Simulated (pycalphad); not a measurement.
All values are pycalphad results on the COST 507 light-alloy database (1999) (1 atm), not direct measurements. No gas phase is included, though pure Mg would boil below 1650 K. The data set is of 1999 and partly superseded. Diffusion is slow at the low end, where real alloys seldom reach equilibrium.

Question: How does the equilibrium phase assembly of Cu-82.1Mg-14.1Si (at.%) change on cooling from 1650 K to 350 K?

Answer: 
```csv
T (K),phases above,phases below
1201.9,LIQUID,LIQUID + MG2SI
861.5,LIQUID + MG2SI,HCP_A3 + LIQUID + MG2SI
751.5,HCP_A3 + LIQUID + MG2SI,CUMG2 + HCP_A3 + MG2SI
```
Changes were sought between steps of 50 K, so a narrower field can be missed.

Database names, with the compositions (at.%) that they take in these runs: MG2SI: Mg 67 Si 33; CUMG2: Mg 67 Cu 33. HCP_A3 is hcp.
